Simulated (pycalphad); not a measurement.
An equivalent pycalphad script:

```python
from pycalphad import Database, equilibrium, calculate, variables as v
import numpy as np
db = Database('COST507.tdb')
comps = ['TI', 'SI', 'MN', 'VA']
phases = ['ALPHA_TIMN', 'BCC_A2', 'BETA_TIMN', 'CBCC_A12', 'CUB_A13', 'DIAMOND_A4', 'FCC_A1', 'HCP_A3', 'LAVES_C14', 'LIQUID', 'MN11SI19', 'MN3SI', 'MN3TI', 'MN4TI', 'MN5SI3', 'MN6SI', 'MN9SI2', 'MNSI', 'SI2TI', 'SI3TI5', 'SI4TI5', 'SITI', 'SITI3']
eq = equilibrium(db, comps, phases, {v.X('SI'): 0.0096, v.X('MN'): 0.0256, v.T: np.arange(2600, 499, -75), v.P: 101325, v.N: 1}, output=['HM', 'SM'])
```

Source of the numbers: pycalphad with the COST 507 light-alloy database (1999); pressure 1 atm. No gas phase is included, though pure Mn would boil below 2600 K. These are 1990s assessments: newer ones move some temperatures and phases. The system is extrapolated from its subsystems; higher-order compounds may be missing. Phase fractions are per mole of atoms. Kinetics are ignored, which matters at the lower temperatures.

Results at three of the temperatures:

```
T = 1625.00 K, P = 101325 Pa, N = 1 mol of atoms
G = -96006 J/mol, H = 42586 J/mol, S = 85.29 J/(mol K)  (SER reference)
chemical potentials (J/mol): Ti -93056, Si -274878, Mn -140120
phase             fraction      x(Ti)      x(Si)      x(Mn)
BCC_A2              1.0000     0.9648     0.0096     0.0256
```

```
T = 1550.00 K, P = 101325 Pa, N = 1 mol of atoms
G = -89668 J/mol, H = 40096 J/mol, S = 83.72 J/(mol K)  (SER reference)
chemical potentials (J/mol): Ti -86761, Si -268519, Mn -132165
phase             fraction      x(Ti)      x(Si)      x(Mn)
BCC_A2              1.0000     0.9648     0.0096     0.0256
```

```
T = 1250.00 K, P = 101325 Pa, N = 1 mol of atoms
G = -65540 J/mol, H = 30696 J/mol, S = 76.99 J/(mol K)  (SER reference)
chemical potentials (J/mol): Ti -62793, Si -244166, Mn -102085
phase             fraction      x(Ti)      x(Si)      x(Mn)
BCC_A2              1.0000     0.9648     0.0096     0.0256
```

Changes of the phase set, refined by bisection:

```csv
T (K),phases above,phases below
1890.8,LIQUID,BCC_A2 + LIQUID
1759.6,BCC_A2 + LIQUID,BCC_A2
1087.1,BCC_A2,BCC_A2 + HCP_A3
1078.5,BCC_A2 + HCP_A3,BCC_A2 + HCP_A3 + SITI3
827.2,BCC_A2 + HCP_A3 + SITI3,ALPHA_TIMN + HCP_A3 + SITI3
```

Database names, with the compositions (at.%) that they take in these runs: SITI3: Ti 75 Si 25; ALPHA_TIMN: Ti 50 Mn 50. BCC_A2 is bcc; HCP_A3 is hcp.
